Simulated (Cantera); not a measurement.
An adiabatic, constant-volume homogeneous reactor starts with CH4 : H2 : O2 : N2 = 1 : 0.12 : 5.57 : 20.9 (molar parts), at 1800 K and 1.00 atm. Integrator tolerance rtol = 1e-08.

Computed with Cantera and GRI-Mech 3.0 (53 species, 325 reactions).

### Question
What does this change do: H2 0.12 to 0.072 parts?

### Answer
```tsv
quantity	before	after
time of steepest temperature rise	83.6 µs	91.3 µs
temperature at 1.00 s	2576 K	2569 K
equilibrium temperature	2576 K	2569 K
x(CH4) at 1.00 s	<1e-12 (gas-phase equilibrium <1e-12)	<1e-12 (gas-phase equilibrium <1e-12)
x(H2) at 1.00 s	0.00143 (gas-phase equilibrium 0.00143)	0.00136 (gas-phase equilibrium 0.00136)
x(O2) at 1.00 s	0.114 (gas-phase equilibrium 0.114)	0.115 (gas-phase equilibrium 0.115)
x(O) at 1.00 s	0.00585 (gas-phase equilibrium 0.00585)	0.00570 (gas-phase equilibrium 0.00570)
x(CH2CO) at 1.00 s	<1e-12 (gas-phase equilibrium <1e-12)	<1e-12 (gas-phase equilibrium <1e-12)
x(OH) at 1.00 s	0.0118 (gas-phase equilibrium 0.0118)	0.0115 (gas-phase equilibrium 0.0115)
x(H2O2) at 1.00 s	2.30e-7 (gas-phase equilibrium 2.30e-7)	2.24e-7 (gas-phase equilibrium 2.24e-7)
```

### Question
What does this change do: pressure from 1.00 atm to 9.87 atm?

### Answer
```tsv
quantity	before	after
time of steepest temperature rise	83.6 µs	11.2 µs
temperature at 1.00 s	2576 K	2647 K
equilibrium temperature	2576 K	2647 K
x(CH4) at 1.00 s	<1e-12 (gas-phase equilibrium <1e-12)	<1e-12 (gas-phase equilibrium <1e-12)
x(H2) at 1.00 s	0.00143 (gas-phase equilibrium 0.00143)	0.000648 (gas-phase equilibrium 0.000648)
x(O2) at 1.00 s	0.114 (gas-phase equilibrium 0.114)	0.114 (gas-phase equilibrium 0.114)
x(O) at 1.00 s	0.00585 (gas-phase equilibrium 0.00585)	0.00255 (gas-phase equilibrium 0.00255)
x(CH2CO) at 1.00 s	<1e-12 (gas-phase equilibrium <1e-12)	<1e-12 (gas-phase equilibrium <1e-12)
x(OH) at 1.00 s	0.0118 (gas-phase equilibrium 0.0118)	0.00831 (gas-phase equilibrium 0.00831)
x(H2O2) at 1.00 s	2.30e-7 (gas-phase equilibrium 2.30e-7)	8.85e-7 (gas-phase equilibrium 8.85e-7)
```
